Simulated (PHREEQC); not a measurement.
PHREEQC input (ion-association model, phreeqc.dat):

```
SOLUTION 1
  temp 25
  units mol/kgw
  pH 7 charge
  N(5) 0.0057
  Na 0.0057
END
```

Output (species under 1e-08 mol/kgw left out):

```
Initial solution 1.

-----------------------------Solution composition------------------------------

	Elements           Molality       Moles

	N(5)              5.700e-03   5.700e-03
	Na                5.700e-03   5.700e-03

----------------------------Description of solution----------------------------

                                       pH  =   6.995      Charge balance
                                       pe  =   4.000
    Specific Conductance (µS/cm,  25°C)  = 654
                        Density (g/cm³)  =   0.99737
                               Volume (L)  =   1.00313
                        Activity of water  =   1.000
                 Ionic strength (mol/kgw)  =   5.700e-03
                       Mass of water (kg)  =   1.000e+00
                 Total alkalinity (eq/kg)  =  -1.642e-19
                       Temperature (°C)  =  25.00
                  Electrical balance (eq)  =  -3.223e-13
 Percent error, 100*(Cat-|An|)/(Cat+|An|)  =  -0.00
                               Iterations  =   3
                                  Total H  = 1.110124e+02
                                  Total O  = 5.552332e+01

----------------------------Distribution of species----------------------------

                                               Log       Log       Log    mole V
   Species          Molality    Activity  Molality  Activity     Gamma  cm³/mol

   H+              1.087e-07   1.011e-07    -6.964    -6.995    -0.031      0.00
   OH-             1.087e-07   1.001e-07    -6.964    -6.999    -0.035     -4.06
   H2O             5.551e+01   9.998e-01     1.744    -0.000     0.000     18.07
N(5)          5.700e-03
   NO3-            5.700e-03   5.248e-03    -2.244    -2.280    -0.036     29.53
Na            5.700e-03
   Na+             5.700e-03   5.265e-03    -2.244    -2.279    -0.035     -1.41

------------------------------Saturation indices-------------------------------

  Phase               SI** log IAP   log K(298 K,   1 atm)

  H2(g)           -22.04    -25.14   -3.10  H2
  H2O(g)           -1.50     -0.00    1.50  H2O
  O2(g)           -39.21    -42.10   -2.89  O2

**For a gas, SI = log10(fugacity). Fugacity = pressure * phi / 1 atm.
  For ideal gases, phi = 1.
```

Precipitation was switched off in this run. Rows of some solids may be left out of the saturation table. The pe isn't typed and stays at its default of 4, so the indices of metals, sulfur and redox gases mean little.
